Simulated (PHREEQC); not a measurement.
PHREEQC input (ion-association model, wateq4f.dat):

```
SOLUTION 1
  temp 25
  units mol/kgw
  pH 7 charge
  N(5) 0.0418
  S(6) 0.09165
  Zn 0.091
  Mn(2) 0.00065
END
```

Output (species under 1e-10 mol/kgw left out):

```
Initial solution 1.

-----------------------------Solution composition------------------------------

	Elements           Molality       Moles

	Mn(2)             6.500e-04   6.500e-04
	N(5)              4.180e-02   4.180e-02
	S(6)              9.165e-02   9.165e-02
	Zn                9.100e-02   9.100e-02

----------------------------Description of solution----------------------------

                                       pH  =   1.747      Charge balance
                                       pe  =   4.000
                        Activity of water  =   0.997
                 Ionic strength (mol/kgw)  =   2.204e-01
                       Mass of water (kg)  =   1.000e+00
                 Total alkalinity (eq/kg)  =  -4.180e-02
                       Temperature (°C)  =  25.00
                  Electrical balance (eq)  =   4.996e-13
 Percent error, 100*(Cat-|An|)/(Cat+|An|)  =   0.00
                               Iterations  =  11
                                  Total H  = 1.110542e+02
                                  Total O  = 5.599822e+01

----------------------------Distribution of species----------------------------

                                               Log       Log       Log    mole V
   Species          Molality    Activity  Molality  Activity     Gamma  cm³/mol

   H+              2.258e-02   1.792e-02    -1.646    -1.747    -0.100      0.00
   H2O             5.551e+01   9.965e-01     1.744    -0.002     0.000     18.07
Mn(2)         6.500e-04
   Mn+2            4.548e-04   1.446e-04    -3.342    -3.840    -0.497     (0)
   MnSO4           1.948e-04   2.049e-04    -3.710    -3.688     0.022     (0)
   Mn(NO3)2        4.500e-07   4.734e-07    -6.347    -6.325     0.022     (0)
N(5)          4.180e-02
   NO3-            4.180e-02   2.867e-02    -1.379    -1.543    -0.164     (0)
   Mn(NO3)2        4.500e-07   4.734e-07    -6.347    -6.325     0.022     (0)
S(6)          9.165e-02
   ZnSO4           3.038e-02   3.196e-02    -1.517    -1.495     0.022     (0)
   SO4-2           2.824e-02   7.966e-03    -1.549    -2.099    -0.550     (0)
   HSO4-           1.922e-02   1.388e-02    -1.716    -1.858    -0.141     (0)
   Zn(SO4)2-2      6.805e-03   2.070e-03    -2.167    -2.684    -0.517     (0)
   MnSO4           1.948e-04   2.049e-04    -3.710    -3.688     0.022     (0)
Zn            9.100e-02
   Zn+2            5.381e-02   1.712e-02    -1.269    -1.767    -0.497     (0)
   ZnSO4           3.038e-02   3.196e-02    -1.517    -1.495     0.022     (0)
   Zn(SO4)2-2      6.805e-03   2.070e-03    -2.167    -2.684    -0.517     (0)
   ZnOH+           1.405e-09   1.043e-09    -8.852    -8.982    -0.129     (0)

------------------------------Saturation indices-------------------------------

  Phase               SI** log IAP   log K(298 K,   1 atm)

  Bianchite        -2.11     -3.87   -1.76  ZnSO4:6H2O
  Birnessite      -32.46     11.14   43.60  MnO2
  Goslarite        -1.92     -3.88   -1.96  ZnSO4:7H2O
  H2(g)           -11.49    -14.64   -3.15  H2
  H2O(g)           -1.51     -0.00    1.51  H2O
  Hausmannite     -50.58     10.45   61.03  Mn3O4
  Manganite       -19.94      5.40   25.34  MnOOH
  MnSO4            -8.61     -5.94    2.67  MnSO4
  Nsutite         -31.42     11.14   42.56  MnO2
  O2(g)           -60.20    -63.10   -2.89  O2
  Pyrochroite     -15.55     -0.35   15.20  Mn(OH)2
  Pyrolusite      -30.24     11.14   41.38  MnO2
  Zincite(c)       -9.41      1.73   11.14  ZnO
  Zincosite        -6.88     -3.87    3.01  ZnSO4
  Zn(NO3)2:6H2O    -8.30     -4.86    3.44  Zn(NO3)2:6H2O
  Zn(OH)2-a       -10.73      1.72   12.45  Zn(OH)2
  Zn(OH)2-b       -10.03      1.72   11.75  Zn(OH)2
  Zn(OH)2-c       -10.48      1.72   12.20  Zn(OH)2
  Zn(OH)2-e        -9.78      1.72   11.50  Zn(OH)2
  Zn(OH)2-g        -9.99      1.72   11.71  Zn(OH)2
  Zn2(OH)2SO4      -9.64     -2.14    7.50  Zn2(OH)2SO4
  Zn3O(SO4)2      -25.03     -6.01   19.02  ZnO:2ZnSO4
  Zn4(OH)6SO4     -27.09      1.31   28.40  Zn4(OH)6SO4
  ZnMetal         -35.52     -9.77   25.76  Zn
  ZnO(a)           -9.58      1.73   11.31  ZnO
  ZnSO4:H2O        -3.30     -3.87   -0.57  ZnSO4:H2O

**For a gas, SI = log10(fugacity). Fugacity = pressure * phi / 1 atm.
  For ideal gases, phi = 1.
```

Precipitation was switched off in this run. Rows of some solids may be left out of the saturation table. The pe isn't typed and stays at its default of 4, so the indices of metals, sulfur and redox gases mean little.
